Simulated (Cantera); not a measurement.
A Cantera script and what it prints.

```python
import numpy as np
import cantera as ct

gas_names = """
    N2O N NbO2 O3 NO
""".split()
cond_names = """
    Nb(cr) Nb(L) NbO2(I) NbO2(II) NbO2(III) NbO2(L) NbO(s) NbO(L)
""".split()


# ... load() reads the species with a 1 bar reference pressure and builds the phases ...
species = {s.name: s for s in load("nasa_gas.yaml", gas_names) + load("nasa_condensed.yaml", cond_names)}
# Each term lists the table entries of one substance; the one whose range holds T is used.
reactions = {
    'Nb + 2 N2O(g) = NbO2 + 4 N(g)':
        [(-1, ['Nb(cr)', 'Nb(L)']), (-2, ['N2O']), (1, ['NbO2(I)', 'NbO2(II)', 'NbO2(III)', 'NbO2(L)']), (4, ['N'])],
    '2 N(g) + NbO = Nb + N2O(g)':
        [(-2, ['N']), (-1, ['NbO(s)', 'NbO(L)']), (1, ['Nb(cr)', 'Nb(L)']), (1, ['N2O'])],
    '3 NbO2(g) = 3 NbO + O3(g)':
        [(-3, ['NbO2']), (3, ['NbO(s)', 'NbO(L)']), (1, ['O3'])],
    'Nb + 2 NO(g) = 2 N(g) + NbO2(g)':
        [(-1, ['Nb(cr)', 'Nb(L)']), (-2, ['NO']), (2, ['N']), (1, ['NbO2'])],
}


def pick(names, T):
    return next(species[n] for n in names if species[n].thermo.min_temp <= T <= species[n].thermo.max_temp)


results = []
for label, terms in reactions.items():
    print(label)
    print("     T/K   dH/kJ  dS/(J/K)   dG/kJ   log10 K")
    for T in [300, 1650, 1725, 1800, 1875, 1950, 2025, 2100, 2175, 2250]:
        used = [(nu, pick(names, T)) for nu, names in terms]
        dH = sum(nu * s.thermo.h(T) for nu, s in used) / 1e6
        dS = sum(nu * s.thermo.s(T) for nu, s in used) / 1e3
        dG = dH - T * dS / 1e3
        logK = -dG * 1e6 / (ct.gas_constant * T * np.log(10))
        results.append((label, T, dH, dS, dG, logK, [s.name for _, s in used]))
        print(f"{T:8g} {dH:8.1f} {dS:8.1f} {dG:8.1f} {logK:8.2f}")
```

Result:

```
Nb + 2 N2O(g) = NbO2 + 4 N(g)
     T/K   dH/kJ  dS/(J/K)   dG/kJ   log10 K
     300    932.6    191.5    875.2  -152.38
    1650    974.4    247.3    566.3   -17.93
    1725    975.6    248.0    547.7   -16.59
    1800    976.6    248.6    529.1   -15.35
    1875    977.6    249.1    510.5   -14.22
    1950    978.4    249.6    491.7   -13.17
    2025    979.2    250.0    473.0   -12.20
    2100    979.9    250.3    454.3   -11.30
    2175    980.5    250.6    435.5   -10.46
    2250   1074.0    293.5    413.5    -9.60
2 N(g) + NbO = Nb + N2O(g)
     T/K   dH/kJ  dS/(J/K)   dG/kJ   log10 K
     300   -444.1    -96.3   -415.2    72.30
    1650   -459.6   -118.5   -264.0     8.36
    1725   -460.2   -118.9   -255.1     7.73
    1800   -460.8   -119.2   -246.2     7.14
    1875   -461.4   -119.6   -237.2     6.61
    1950   -462.0   -119.9   -228.3     6.11
    2025   -462.5   -120.1   -219.3     5.66
    2100   -463.1   -120.4   -210.2     5.23
    2175   -463.6   -120.7   -201.2     4.83
    2250   -549.5   -159.5   -190.6     4.42
3 NbO2(g) = 3 NbO + O3(g)
     T/K   dH/kJ  dS/(J/K)   dG/kJ   log10 K
     300   -517.1   -441.4   -384.7    66.98
    1650   -458.3   -373.4    157.9    -5.00
    1725   -453.5   -370.6    185.8    -5.63
    1800   -448.5   -367.8    213.5    -6.19
    1875   -443.3   -364.9    241.0    -6.71
    1950   -437.8   -362.0    268.2    -7.18
    2025   -432.0   -359.1    295.3    -7.62
    2100   -425.9   -356.2    322.1    -8.01
    2175   -419.6   -353.2    348.7    -8.37
    2250   -156.9   -234.4    370.4    -8.60
Nb + 2 NO(g) = 2 N(g) + NbO2(g)
     T/K   dH/kJ  dS/(J/K)   dG/kJ   log10 K
     300    562.8    121.6    526.3   -91.64
    1650    564.4    125.4    357.6   -11.32
    1725    564.1    125.2    348.2   -10.54
    1800    563.7    124.9    338.8    -9.83
    1875    563.2    124.7    329.4    -9.18
    1950    562.7    124.4    320.1    -8.57
    2025    562.1    124.1    310.8    -8.02
    2100    561.5    123.8    301.5    -7.50
    2175    560.8    123.5    292.2    -7.02
    2250    560.1    123.2    282.9    -6.57
```

Cantera with NASA thermochemical tables; ideal gases at 1 bar, condensed phases pure. NbO: taken at fixed stoichiometry. Condensed species are held in their standard states even where they would react or evaporate.
